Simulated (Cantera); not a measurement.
Cantera with NASA thermochemical tables; ideal gases at 1 bar, condensed phases pure. Values are per mole of reaction as written; species without (g) are pure solids or liquids, kept so even where they would boil at 1 bar.

O2(g) + 8 Ti3O5 = 6 Ti4O7

```tsv
T (K)	ΔH° (kJ)	ΔS° (J/K)	ΔG° (kJ)	log10 K
750	-844.7	-265.0	-646.0	44.99
775	(withheld)	(withheld)	(withheld)	(withheld)
800	(withheld)	(withheld)	(withheld)	(withheld)
825	(withheld)	(withheld)	(withheld)	(withheld)
850	(withheld)	(withheld)	(withheld)	(withheld)
```

Complete the blanks.


- 775, ΔH° (kJ): -842.5
- 775, ΔS° (J/K): -262.0
- 775, ΔG° (kJ): -639.4
- 775, log10 K: 43.09
- 800, ΔH° (kJ): -840.3
- 800, ΔS° (J/K): -259.2
- 800, ΔG° (kJ): -632.9
- 800, log10 K: 41.32
- 825, ΔH° (kJ): -838.1
- 825, ΔS° (J/K): -256.5
- 825, ΔG° (kJ): -626.4
- 825, log10 K: 39.66
- 850, ΔH° (kJ): -836.0
- 850, ΔS° (J/K): -254.0
- 850, ΔG° (kJ): -620.1
- 850, log10 K: 38.10
